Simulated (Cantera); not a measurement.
Charge: 1 mol CHF₃, 0.39 mol Si, held at 1302 °C and 960 Pa.

These are equilibrium values from Cantera (NASA tables, ideal gas, pure condensed phases), not measurements of a reactor. Candidate condensed phases: C, C₆H₆, C₇H₈, C₈H₁₈, Si, SiC; 113 gas species. Gases not in the tables: C₂F₆ and larger saturated fluorocarbons. The numbers say what is thermodynamically allowed, not how fast it happens.

Base state: HF 0.666, SiF₄ 0.260, CF₄ 0.0731, CF₂ 0.000342, F 0.000112, CF₃ 3.35e-5 (mole fractions); condensed: C(graphite).

**Question.** What changes in the equilibrium state with this change: pressure from 960 Pa to 6.80 Pa?

**Answer.** 
```tsv
species	before	after
HF	0.666	0.663
SiF₄	0.260	0.259
CF₄	0.0731	0.0697
F	0.000112	0.00453
CF₂	0.000342	0.00397
CF₃	3.35e-5	0.000111
C(graphite), mol	0.890	0.889
```
